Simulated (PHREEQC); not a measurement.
Ultrapure water in contact with air or piping

Synthetic water in mmol/kgw, 25 °C, pH 6.16, pe 12.4: Na 0.00288; K 3.61e-05; Ca 0.00131; Mg 0.000955; Cl 0.00101; S(6) 0.00162; Alkalinity (meq/kgw) 0.00315; Si 7.54e-05.

Valence states are taken as typed.

Model: ion-association model, wateq4f.dat, run in PHREEQC.

Q: Give the saturation index SI = log(IAP/K) of SiO2(a) (SiO2), Quartz (SiO2), Chalcedony (SiO2), before anything precipitates. Which could form?

A: SiO2(a) -4.41; Quartz -3.14; Chalcedony -3.57. All of them are undersaturated. (pH 6.16.)
